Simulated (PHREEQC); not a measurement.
3.1 g of hydrous ferric oxide (600 m²/g; 0.2 weak and 0.005 strong sites per Fe, Dzombak-Morel constants, diffuse double layer) in 1 kg of water with 0.1 mol/kgw of an inert sodium salt and 4.8e-05 mol/kgw NaF and 0.017 mol/kgw NaAsO2, at 25 °C; the pH is set by adding NaOH or the inert anion's acid. No oxygen is let in. The system is closed to CO2. No solid was allowed to form.

All values are PHREEQC results (ion-association model, wateq4f.dat), not measurements.

Predict surface charge σ (C/m²) at pH = 3.75, 5.62, 8.62, 9.


```
pH    surface charge σ (C/m²)
----  -----------------------
3.75                    0.053
5.62                    0.012
8.62                   -0.002
9                      -0.004
```

Complexes and solids missing from the database can't appear. The oxide is taken as insoluble; below pH 4 it would dissolve.
